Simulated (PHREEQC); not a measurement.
Part of a PHREEQC output (ion-association model, wateq4f.dat) (species under 1e-09 mol/kgw left out):

```
Initial solution 1.

-----------------------------Solution composition------------------------------

	Elements           Molality       Moles

	Ca                2.285e-02   2.285e-02
	Cl                2.629e-02   2.629e-02
	K                 1.043e-03   1.043e-03
	Mg                7.486e-03   7.486e-03
	Na                1.775e-02   1.775e-02
	Pb                1.795e-04   1.795e-04
	S(6)              2.779e-02   2.779e-02

----------------------------Description of solution----------------------------

                                       pH  =   3.380
                                       pe  =   8.800
                        Activity of water  =   0.998
                 Ionic strength (mol/kgw)  =   8.806e-02
                       Mass of water (kg)  =   1.000e+00
                 Total alkalinity (eq/kg)  =  -1.391e-03
                       Temperature (°C)  =  70.00
                  Electrical balance (eq)  =  -6.548e-04
 Percent error, 100*(Cat-|An|)/(Cat+|An|)  =  -0.59
                               Iterations  =   8
                                  Total H  = 1.110138e+02
                                  Total O  = 5.561739e+01

----------------------------Distribution of species----------------------------

                                               Log       Log       Log    mole V
   Species          Molality    Activity  Molality  Activity     Gamma  cm³/mol

   H+              5.096e-04   4.169e-04    -3.293    -3.380    -0.087      0.00
   H2O             5.551e+01   9.985e-01     1.744    -0.001     0.000     18.43
Ca            2.285e-02
   Ca+2            1.486e-02   5.555e-03    -1.828    -2.255    -0.427     (0)
   CaSO4           7.936e-03   8.098e-03    -2.100    -2.092     0.009     (0)
   CaHSO4+         5.505e-05   4.244e-05    -4.259    -4.372    -0.113     (0)
Cl            2.629e-02
   Cl-             2.623e-02   1.983e-02    -1.581    -1.703    -0.121     (0)
   PbCl+           5.656e-05   4.360e-05    -4.248    -4.360    -0.113     (0)
   PbCl2           6.470e-07   6.602e-07    -6.189    -6.180     0.009     (0)
   PbCl3-          1.717e-08   1.324e-08    -7.765    -7.878    -0.113     (0)
K             1.043e-03
   K+              9.767e-04   7.385e-04    -3.010    -3.132    -0.121     (0)
   KSO4-           6.669e-05   5.205e-05    -4.176    -4.284    -0.108     (0)
Mg            7.486e-03
   MgSO4           4.145e-03   4.230e-03    -2.383    -2.374     0.009     (0)
   Mg+2            3.341e-03   1.300e-03    -2.476    -2.886    -0.410     (0)
Na            1.775e-02
   Na+             1.719e-02   1.329e-02    -1.765    -1.876    -0.112     (0)
   NaSO4-          5.545e-04   4.328e-04    -3.256    -3.364    -0.108     (0)
Pb            1.795e-04
   Pb+2            5.929e-05   2.095e-05    -4.227    -4.679    -0.452     (0)
   PbSO4           5.853e-05   5.973e-05    -4.233    -4.224     0.009     (0)
   PbCl+           5.656e-05   4.360e-05    -4.248    -4.360    -0.113     (0)
   Pb(SO4)2-2      4.500e-06   1.590e-06    -5.347    -5.799    -0.452     (0)
   PbCl2           6.470e-07   6.602e-07    -6.189    -6.180     0.009     (0)
   PbCl3-          1.717e-08   1.324e-08    -7.765    -7.878    -0.113     (0)
   PbOH+           1.269e-09   9.782e-10    -8.897    -9.010    -0.113     (0)
S(6)          2.779e-02
   SO4-2           1.414e-02   5.071e-03    -1.849    -2.295    -0.445     (0)
   CaSO4           7.936e-03   8.098e-03    -2.100    -2.092     0.009     (0)
   MgSO4           4.145e-03   4.230e-03    -2.383    -2.374     0.009     (0)
   HSO4-           8.267e-04   6.354e-04    -3.083    -3.197    -0.114     (0)
   NaSO4-          5.545e-04   4.328e-04    -3.256    -3.364    -0.108     (0)
   KSO4-           6.669e-05   5.205e-05    -4.176    -4.284    -0.108     (0)
   PbSO4           5.853e-05   5.973e-05    -4.233    -4.224     0.009     (0)
   CaHSO4+         5.505e-05   4.244e-05    -4.259    -4.372    -0.113     (0)
   Pb(SO4)2-2      4.500e-06   1.590e-06    -5.347    -5.799    -0.452     (0)

------------------------------Saturation indices-------------------------------

  Phase               SI** log IAP   log K(343 K,   1 atm)

  Anglesite         0.61     -6.97   -7.58  PbSO4
  Brucite         -10.36      3.87   14.24  Mg(OH)2
  Cotunnite        -3.85     -8.08   -4.23  PbCl2
  Epsomite         -3.32     -5.19   -1.87  MgSO4:7H2O
  Gypsum            0.14     -4.55   -4.69  CaSO4:2H2O
  H2(g)           -24.36    -27.68   -3.32  H2
  H2O(g)           -0.50     -0.00    0.50  H2O
  Halite           -5.25     -3.58    1.67  NaCl
  Larnakite        -3.99     -4.89   -0.90  PbO:PbSO4
  Litharge         -9.07      2.08   11.15  PbO
  Massicot         -9.22      2.08   11.30  PbO
  Minium          -33.21     30.60   63.81  Pb3O4
  Mirabilite       -6.77     -6.05    0.71  Na2SO4:10H2O
  O2(g)           -21.32    -24.41   -3.09  O2
  Pb(OH)2          -4.73      2.08    6.81  Pb(OH)2
  Pb2O(OH)2       -22.04      4.16   26.20  PbO:Pb(OH)2
  Pb2O3           -32.52     28.52   61.04  Pb2O3
  Pb3O2SO4        -11.22     -2.81    8.41  PbSO4:2PbO
  Pb4(OH)6SO4     -21.83     -0.73   21.10  Pb4(OH)6SO4
  Pb4O3SO4        -19.46     -0.73   18.73  PbSO4:3PbO
  PbMetal         -26.59    -22.28    4.31  Pb
  PbO:0.3H2O      -10.90      2.08   12.98  PbO:0.33H2O
  Plattnerite     -16.06     26.44   42.50  PbO2
  Portlandite     -15.32      4.50   19.82  Ca(OH)2
  Thenardite       -5.81     -6.05   -0.23  Na2SO4

**For a gas, SI = log10(fugacity). Fugacity = pressure * phi / 1 atm.
  For ideal gases, phi = 1.
```

**Question.** What share of the Na does its main species hold, and what mean charge does dissolved Na carry?

**Answer.** Na+ holds 97 % of the Na; over all its species the charge per Na is 0.94.

No solid was allowed to form. Saturation is exceeded, for instance for Anglesite, Gypsum; the values hold only as long as no solid forms. Constants without temperature data keep their 25 °C values here. Rows of some solids may be left out of the saturation table. Solids whose constants lack an enthalpy keep their 25 °C log K in the table.
